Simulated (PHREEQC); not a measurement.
Predominance of Fe at 25 °C: total Fe 0.004 mol/kgw, F 0.0054, in an inert sodium salt; pH is set by adding NaOH or an inert acid, and the ionic strength runs from 0.030 to 0.17 mol/kgw over the map. No CO2 enters from the air. The second axis is pe, inside the stability field of water, with full redox equilibrium. Solids allowed: Goethite, Magnetite. Others were left out.  Each point names the form that holds most of the Fe.

Computed with PHREEQC (ion-association model, wateq4f.dat).

### Question
Which form predominates at each of these points? (1) pH 9, pe -5.5 (Eh -0.33 V); (2) pH 1, pe 3.5 (Eh 0.21 V); (3) pH 8, pe 8 (Eh 0.47 V); (4) pH 8, pe 9.5 (Eh 0.56 V); (5) pH 10, pe -7 (Eh -0.41 V); (6) pH 2, pe 5 (Eh 0.30 V).

### Answer
(1) Magnetite (solid); (2) Fe+2; (3) Goethite (solid); (4) Goethite (solid); (5) Magnetite (solid); (6) Fe+2.

Phases and species missing from the database can't appear, and slow reactions may keep a real system off this map. Fluoro complexes past AlF4- and FeF3 are missing from the database. Solid Fe(OH)2 and iron metal are not in the database.
